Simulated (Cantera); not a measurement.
An isothermal, constant-pressure homogeneous reactor starts with CH4 : CO2 : H2 : N2 = 1 : 1.8 : 0.48 : 0.18 (molar parts), at 1625 K and 100000 Pa.

Model: GRI-Mech 3.0 (53 species, 325 reactions), integrated in Cantera.

Problem. Predict: x(CH4) at 2.00 s; x(CO2) at 2.00 s; x(H2) at 2.00 s; x(C2H6) at 2.00 s.

Solution. 
```
Property                                           Result
-----------------  --------------------------------------
x(CH4) at 2.00 s   0.0141 (gas-phase equilibrium 2.14e-7)
x(CO2) at 2.00 s    0.0746 (gas-phase equilibrium 0.0440)
x(H2) at 2.00 s       0.279 (gas-phase equilibrium 0.352)
x(C2H6) at 2.00 s  2.68e-6 (gas-phase equilibrium <1e-12)
```
